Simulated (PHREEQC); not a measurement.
PHREEQC input (Pitzer model, pitzer.dat):

```
SOLUTION 1
  temp 25
  units mol/kgw
  pH 7 charge
  S(6) 0.46
  Na 0.92
  Cl 4.71
  K 0.41
  Li 4.3
END
```

Output:

```
Initial solution 1.

-----------------------------Solution composition------------------------------

	Elements           Molality       Moles

	Cl                4.710e+00   4.710e+00
	K                 4.100e-01   4.100e-01
	Li                4.300e+00   4.300e+00
	Na                9.200e-01   9.200e-01
	S(6)              4.600e-01   4.600e-01

----------------------------Description of solution----------------------------

                                       pH  =   6.784      Charge balance
                                       pe  =   4.000
    Specific Conductance (µS/cm,  25°C)  = 202601
                        Density (g/cm³)  =   1.14457
                               Volume (L)  =   1.11675
                        Activity of water  =   0.746
                 Ionic strength (mol/kgw)  =   6.090e+00
                       Mass of water (kg)  =   1.000e+00
                 Total alkalinity (eq/kg)  =  -1.187e-17
                       Temperature (°C)  =  25.00
                  Electrical balance (eq)  =   7.757e-13
 Percent error, 100*(Cat-|An|)/(Cat+|An|)  =   0.00
                               Iterations  =  15
                         Gamma iterations  =   6
                      Osmotic coefficient  =   1.50609
                         Density of water  =   0.99704
                                  Total H  = 1.110124e+02
                                  Total O  = 5.734622e+01

----------------------------Distribution of species----------------------------

                                                    MacInnes  MacInnes
                                MacInnes       Log       Log       Log    mole V
   Species          Molality    Activity  Molality  Activity     Gamma  cm³/mol

   OH-             4.516e-07   4.589e-08    -6.345    -7.338    -0.993      4.83
   H+              2.413e-08   1.645e-07    -7.617    -6.784     0.834      0.00
   H2O             5.551e+01   7.460e-01     1.744    -0.127     0.000     18.07
Cl            4.710e+00
   Cl-             4.710e+00   2.894e+00     0.673     0.462    -0.211     20.11
K             4.100e-01
   K+              4.100e-01   6.681e-01    -0.387    -0.175     0.212     12.16
Li            4.300e+00
   Li+             4.300e+00   2.529e+01     0.633     1.403     0.770      0.18
Na            9.200e-01
   Na+             9.200e-01   2.200e+00    -0.036     0.342     0.379      1.27
S(6)          4.600e-01
   SO4-2           4.600e-01   2.794e-03    -0.337    -2.554    -2.217     26.42
   HSO4-           4.275e-07   4.379e-08    -6.369    -7.359    -0.990     42.05

------------------------------Saturation indices-------------------------------

  Phase               SI** log IAP   log K(298 K,   1 atm)

  Arcanite         -1.02     -2.90   -1.88  K2SO4
  Glaserite        -1.49     -5.29   -3.80  NaK3(SO4)2
  H2O(g)           -1.63     -0.13    1.50  H2O
  Halite           -0.78      0.80    1.58  NaCl
  Mirabilite       -1.90     -3.14   -1.24  Na2SO4:10H2O
  Misenite        -49.17    -59.98  -10.81  K8H6(SO4)7
  Sylvite          -0.61      0.29    0.90  KCl
  Thenardite       -1.57     -1.87   -0.30  Na2SO4

**For a gas, SI = log10(fugacity). Fugacity = pressure * phi / 1 atm.
  For ideal gases, phi = 1.
```

No solid was allowed to form. Rows of some solids may be left out of the saturation table. The pe isn't typed and stays at its default of 4, so the indices of metals, sulfur and redox gases mean little.
